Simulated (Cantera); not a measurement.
An adiabatic, constant-pressure homogeneous reactor starts with C2H4 : O2 : N2 = 1 : 2.73 : 10.3 (molar parts), at 1025 K and 1000000 Pa.

Cantera simulation using GRI-Mech 3.0 (53 species, 325 reactions); the numbers are that mechanism's predictions, not measurements. GRI-Mech 3.0 was tuned for natural gas; its chemistry of ethylene as a main component is partial and can be far from experiment.

**Question.** Predict: time of steepest temperature rise; temperature at 0.700 s; equilibrium temperature; x(O2) at 0.700 s; x(H2) at 0.700 s; x(NO2) at 0.700 s; x(H2O2) at 0.700 s; x(N2O) at 0.700 s.

**Answer.** 
```
Quantity                                                             Value
---------------------------------  ---------------------------------------
time of steepest temperature rise                                  49.7 ms
temperature at 0.700 s                                              2812 K
equilibrium temperature                                             2812 K
x(O2) at 0.700 s                   0.00701 (gas-phase equilibrium 0.00701)
x(H2) at 0.700 s                     0.0105 (gas-phase equilibrium 0.0105)
x(NO2) at 0.700 s                  2.49e-6 (gas-phase equilibrium 2.49e-6)
x(H2O2) at 0.700 s                 4.10e-7 (gas-phase equilibrium 4.10e-7)
x(N2O) at 0.700 s                  1.09e-6 (gas-phase equilibrium 1.09e-6)
```
